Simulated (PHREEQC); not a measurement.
A solution holds 0.039 mol Pb(NO3)2, 0.054 mol CuCl2, 0.1 mol H2SO4 and 0.0015 mol NaCl per kg of water, at 25 °C. Closed to the air; pH follows from the charge balance.

All values are PHREEQC results (ion-association model, wateq4f.dat), not measurements.

Each row changes one thing in this solution. No solid was allowed to form.

```json
[
 {"case": "as made", "pH": "0.97", "ionic strength (mol/kgw)": "0.340", "Cl- (mol/kgw)": "0.0921", "NO3- (mol/kgw)": "0.0744", "HSO4- (mol/kgw)": "0.0633", "SO4-2 (mol/kgw)": "0.0177", "SI of Cotunnite (PbCl2)": "-0.08", "SI of Anglesite (PbSO4)": "+2.99"},
 {"case": "CuCl2 from 0.054 to 0.0594 mol/kgw", "pH": "0.97", "ionic strength (mol/kgw)": "0.353", "Cl- (mol/kgw)": "0.101", "NO3- (mol/kgw)": "0.0745", "HSO4- (mol/kgw)": "0.0630", "SO4-2 (mol/kgw)": "0.0178", "SI of Cotunnite (PbCl2)": "-0.01", "SI of Anglesite (PbSO4)": "+2.97"},
 {"case": "Pb(NO3)2 from 0.039 to 0.0585 mol/kgw", "pH": "0.97", "ionic strength (mol/kgw)": "0.374", "Cl- (mol/kgw)": "0.0868", "NO3- (mol/kgw)": "0.109", "HSO4- (mol/kgw)": "0.0608", "SO4-2 (mol/kgw)": "0.0173", "SI of Cotunnite (PbCl2)": "+0.04", "SI of Anglesite (PbSO4)": "+3.14"},
 {"case": "temperature from 25 to 40 °C", "pH": "1.00", "ionic strength (mol/kgw)": "0.330", "Cl- (mol/kgw)": "0.0868", "NO3- (mol/kgw)": "0.0746", "HSO4- (mol/kgw)": "0.0699", "SO4-2 (mol/kgw)": "0.0149", "SI of Cotunnite (PbCl2)": "-0.36", "SI of Anglesite (PbSO4)": "+2.79"},
 {"case": "NaCl from 0.0015 to 0.0075 mol/kgw", "pH": "0.97", "ionic strength (mol/kgw)": "0.345", "Cl- (mol/kgw)": "0.0973", "NO3- (mol/kgw)": "0.0745", "HSO4- (mol/kgw)": "0.0633", "SO4-2 (mol/kgw)": "0.0178", "SI of Cotunnite (PbCl2)": "-0.04", "SI of Anglesite (PbSO4)": "+2.98"},
 {"case": "CuCl2 left out", "pH": "0.98", "ionic strength (mol/kgw)": "0.212", "Cl- (mol/kgw)": "0.00124", "NO3- (mol/kgw)": "0.0725", "HSO4- (mol/kgw)": "0.0670", "SO4-2 (mol/kgw)": "0.0165", "SI of Cotunnite (PbCl2)": "-3.60", "SI of Anglesite (PbSO4)": "+3.21"},
 {"case": "diluted 2-fold with water", "pH": "1.24", "ionic strength (mol/kgw)": "0.179", "Cl- (mol/kgw)": "0.0487", "NO3- (mol/kgw)": "0.0377", "HSO4- (mol/kgw)": "0.0276", "SO4-2 (mol/kgw)": "0.0118", "SI of Cotunnite (PbCl2)": "-0.73", "SI of Anglesite (PbSO4)": "+2.75"}
]
```

Some of these states are supersaturated (in Anglesite, for instance). Constants without temperature data keep their 25 °C values here.
